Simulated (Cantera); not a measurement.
A perfectly stirred reactor is fed with C2H6 : O2 : N2 = 0.0049 : 0.0043 : 1 (molar parts), equivalence ratio 4.0, at 4.05 atm; it is held at 1348 K, and followed from long to short residence time.

Detailed kinetics in Cantera: GRI-Mech 3.0 (53 species, 325 reactions).

Problem. What does this change do: C2H6 0.0049 to 0.033 parts?

Solution. 
```
quantity                  before     after
----------------------  --------  --------
x(C2H6) at τ = 4.20 s    1.28e-5   7.20e-5
x(O2) at τ = 4.20 s      9.54e-5   2.37e-5
x(NO2) at τ = 4.20 s      <1e-12    <1e-12
x(H2) at τ = 4.20 s      0.00601    0.0368
x(H2O2) at τ = 4.20 s   1.19e-10  2.01e-10
x(C2H6) at τ = 0.110 s   8.32e-5  0.000546
x(O2) at τ = 0.110 s    0.000437  0.000159
x(NO2) at τ = 0.110 s   1.16e-11    <1e-12
x(H2) at τ = 0.110 s     0.00657    0.0405
x(H2O2) at τ = 0.110 s   1.60e-9   4.14e-9
```
GRI-Mech 3.0 stops at C3 and has no aromatics, soot or wall deposition, so with more carbon than oxygen in the feed, carbon stays in small species such as C2H2 where larger ones or solid carbon would form.

Problem. What does this change do: O2 0.0043 to 0.023 parts?

Solution. 
| quantity | before | after |
|---|---|---|
| x(C2H6) at τ = 4.20 s | 1.28e-5 | 1.91e-7 |
| x(O2) at τ = 4.20 s | 9.54e-5 | 0.00569 |
| x(NO2) at τ = 4.20 s | <1e-12 | 2.41e-8 |
| x(H2) at τ = 4.20 s | 0.00601 | 1.63e-6 |
| x(H2O2) at τ = 4.20 s | 1.19e-10 | 7.76e-9 |
| x(C2H6) at τ = 0.110 s | 8.32e-5 | 2.19e-6 |
| x(O2) at τ = 0.110 s | 0.000437 | 0.00580 |
| x(NO2) at τ = 0.110 s | 1.16e-11 | 1.52e-8 |
| x(H2) at τ = 0.110 s | 0.00657 | 1.94e-5 |
| x(H2O2) at τ = 0.110 s | 1.60e-9 | 5.58e-8 |
The temperature is held fixed by assumption; the heat of reaction is taken as removed at once.

Problem. What does this change do: N2 1 to 0.58 parts?

Solution. 
| quantity | before | after |
|---|---|---|
| x(C2H6) at τ = 4.20 s | 1.28e-5 | 1.83e-5 |
| x(O2) at τ = 4.20 s | 9.54e-5 | 0.000114 |
| x(NO2) at τ = 4.20 s | <1e-12 | <1e-12 |
| x(H2) at τ = 4.20 s | 0.00601 | 0.0107 |
| x(H2O2) at τ = 4.20 s | 1.19e-10 | 2.38e-10 |
| x(C2H6) at τ = 0.110 s | 8.32e-5 | 0.000125 |
| x(O2) at τ = 0.110 s | 0.000437 | 0.000570 |
| x(NO2) at τ = 0.110 s | 1.16e-11 | 7.43e-12 |
| x(H2) at τ = 0.110 s | 0.00657 | 0.0114 |
| x(H2O2) at τ = 0.110 s | 1.60e-9 | 3.50e-9 |
